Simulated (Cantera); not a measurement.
Cantera run:

```python
import numpy as np
import cantera as ct

gas_names = """
    O2 B2O2 CrO3
""".split()
cond_names = """
    B(b) B(L) Ta(cr) Ta(L) Ta2O5(s) Ta2O5(L) Cr(cr) Cr(L) Mg(cr) Mg(L) MgO(s) MgO(L) V(cr) V(L) V2O5(s)
    V2O5(L)
""".split()


# ... load() reads the species with a 1 bar reference pressure and builds the phases ...
species = {s.name: s for s in load("nasa_gas.yaml", gas_names) + load("nasa_condensed.yaml", cond_names)}
# Each term lists the table entries of one substance; the one whose range holds T is used.
reactions = {
    '2 B + O2(g) = B2O2(g)':
        [(-2, ['B(b)', 'B(L)']), (-1, ['O2']), (1, ['B2O2'])],
    '0.8 Ta + O2(g) = 0.4 Ta2O5':
        [(-0.8, ['Ta(cr)', 'Ta(L)']), (-1, ['O2']), (0.4, ['Ta2O5(s)', 'Ta2O5(L)'])],
    '0.6667 Cr + O2(g) = 0.6667 CrO3(g)':
        [(-0.6666666666666666, ['Cr(cr)', 'Cr(L)']), (-1, ['O2']), (0.6666666666666666, ['CrO3'])],
    '2 Mg + O2(g) = 2 MgO':
        [(-2, ['Mg(cr)', 'Mg(L)']), (-1, ['O2']), (2, ['MgO(s)', 'MgO(L)'])],
    '0.8 V + O2(g) = 0.4 V2O5':
        [(-0.8, ['V(cr)', 'V(L)']), (-1, ['O2']), (0.4, ['V2O5(s)', 'V2O5(L)'])],
}


def pick(names, T):
    return next(species[n] for n in names if species[n].thermo.min_temp <= T <= species[n].thermo.max_temp)


results = []
for label, terms in reactions.items():
    print(label)
    print("     T/K   dH/kJ  dS/(J/K)   dG/kJ   log10 K")
    for T in [1098, 1173, 1248, 1323, 1398, 1473, 1548, 1623, 1698]:
        used = [(nu, pick(names, T)) for nu, names in terms]
        dH = sum(nu * s.thermo.h(T) for nu, s in used) / 1e6
        dS = sum(nu * s.thermo.s(T) for nu, s in used) / 1e3
        dG = dH - T * dS / 1e3
        logK = -dG * 1e6 / (ct.gas_constant * T * np.log(10))
        results.append((label, T, dH, dS, dG, logK, [s.name for _, s in used]))
        print(f"{T:8g} {dH:8.1f} {dS:8.1f} {dG:8.1f} {logK:8.2f}")
```

Output:

```
2 B + O2(g) = B2O2(g)
     T/K   dH/kJ  dS/(J/K)   dG/kJ   log10 K
    1098   -459.0     22.7   -484.0    23.02
    1173   -459.6     22.2   -485.6    21.63
    1248   -460.2     21.7   -487.3    20.39
    1323   -460.8     21.2   -488.9    19.30
    1398   -461.5     20.7   -490.5    18.33
    1473   -462.2     20.3   -492.0    17.45
    1548   -462.9     19.8   -493.5    16.65
    1623   -463.6     19.3   -495.0    15.93
    1698   -464.4     18.9   -496.4    15.27
0.8 Ta + O2(g) = 0.4 Ta2O5
     T/K   dH/kJ  dS/(J/K)   dG/kJ   log10 K
    1098   -808.4   -166.3   -625.8    29.77
    1173   -807.2   -165.2   -613.3    27.31
    1248   -805.9   -164.2   -601.0    25.15
    1323   -804.7   -163.2   -588.7    23.24
    1398   -803.4   -162.3   -576.5    21.54
    1473   -802.2   -161.4   -564.3    20.01
    1548   -800.9   -160.6   -552.3    18.64
    1623   -799.6   -159.8   -540.3    17.39
    1698   -798.3   -159.0   -528.3    16.25
0.6667 Cr + O2(g) = 0.6667 CrO3(g)
     T/K   dH/kJ  dS/(J/K)   dG/kJ   log10 K
    1098   -197.8    -48.0   -145.1     6.90
    1173   -198.2    -48.4   -141.5     6.30
    1248   -198.7    -48.7   -137.8     5.77
    1323   -199.2    -49.1   -134.2     5.30
    1398   -199.8    -49.6   -130.5     4.87
    1473   -200.4    -50.0   -126.7     4.49
    1548   -201.2    -50.5   -123.0     4.15
    1623   -202.0    -51.1   -119.2     3.83
    1698   -203.0    -51.6   -115.3     3.55
2 Mg + O2(g) = 2 MgO
     T/K   dH/kJ  dS/(J/K)   dG/kJ   log10 K
    1098  -1216.9   -230.7   -963.6    45.84
    1173  -1216.9   -230.7   -946.3    42.14
    1248  -1216.9   -230.7   -928.9    38.88
    1323  -1216.8   -230.7   -911.6    35.99
    1398  -1216.7   -230.6   -894.4    33.42
    1473  -1216.5   -230.5   -877.1    31.10
    1548  -1216.4   -230.4   -859.8    29.01
    1623  -1216.2   -230.2   -842.5    27.11
    1698  -1215.9   -230.1   -825.2    25.39
0.8 V + O2(g) = 0.4 V2O5
     T/K   dH/kJ  dS/(J/K)   dG/kJ   log10 K
    1098   -584.0   -133.2   -437.7    20.82
    1173   -582.8   -132.2   -427.7    19.05
    1248   -581.6   -131.2   -417.9    17.49
    1323   -580.5   -130.4   -408.0    16.11
    1398   -579.5   -129.6   -398.3    14.88
    1473   -578.6   -129.0   -388.6    13.78
    1548   -577.7   -128.4   -379.0    12.79
    1623   -576.8   -127.9   -369.3    11.89
    1698   -576.1   -127.4   -359.8    11.07
```

Cantera with NASA thermochemical tables; ideal gases at 1 bar, condensed phases pure. Condensed species are held in their standard states even where they would react or evaporate.
